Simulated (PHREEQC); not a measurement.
Part of a PHREEQC output (Pitzer model, pitzer.dat) (species under 1e-09 mol/kgw left out):

```
Initial solution 1.

-----------------------------Solution composition------------------------------

	Elements           Molality       Moles

	Cl                2.710e-02   2.710e-02
	Li                2.100e-03   2.100e-03
	Mn                7.050e-04   7.050e-04
	S(6)              7.050e-04   7.050e-04

----------------------------Description of solution----------------------------

                                       pH  =   1.670      Charge balance
                                       pe  =   4.000
    Specific Conductance (µS/cm,  20°C)  = 8671
                        Density (g/cm³)  =   0.99882
                               Volume (L)  =   1.00229
                        Activity of water  =   0.999
                 Ionic strength (mol/kgw)  =   2.923e-02
                       Mass of water (kg)  =   1.000e+00
                 Total alkalinity (eq/kg)  =  -2.500e-02
                       Temperature (°C)  =  20.00
                  Electrical balance (eq)  =   2.715e-14
 Percent error, 100*(Cat-|An|)/(Cat+|An|)  =   0.00
                               Iterations  =  15
                         Gamma iterations  =   3
                      Osmotic coefficient  =   0.95265
                         Density of water  =   0.99820
                                  Total H  = 1.110374e+02
                                  Total O  = 5.550904e+01

----------------------------Distribution of species----------------------------

                                                    MacInnes  MacInnes
                                MacInnes       Log       Log       Log    mole V
   Species          Molality    Activity  Molality  Activity     Gamma  cm³/mol

   H+              2.465e-02   2.137e-02    -1.608    -1.670    -0.062      0.00
   H2O             5.551e+01   9.991e-01     1.744    -0.000     0.000     18.05
Cl            2.710e-02
   Cl-             2.710e-02   2.300e-02    -1.567    -1.638    -0.071     18.03
Li            2.100e-03
   Li+             2.100e-03   1.819e-03    -2.678    -2.740    -0.062     -1.14
Mn            7.050e-04
   Mn+2            7.050e-04   3.717e-04    -3.152    -3.430    -0.278    -19.24
S(6)          7.050e-04
   SO4-2           3.596e-04   1.665e-04    -3.444    -3.779    -0.334     14.41
   HSO4-           3.454e-04   2.954e-04    -3.462    -3.530    -0.068     40.03

------------------------------Saturation indices-------------------------------

  Phase               SI** log IAP   log K(293 K,   1 atm)

  H2O(g)           -1.63     -0.00    1.63  H2O

**For a gas, SI = log10(fugacity). Fugacity = pressure * phi / 1 atm.
  For ideal gases, phi = 1.
```

Question: What share of the S does its main species hold, and what mean charge does dissolved S carry?

Answer: SO4-2 holds 51 % of the S; over all its species the charge per S is -1.51.

Precipitation was switched off in this run. Rows of some solids may be left out of the saturation table. The pe isn't typed and stays at its default of 4, so the indices of metals, sulfur and redox gases mean little.
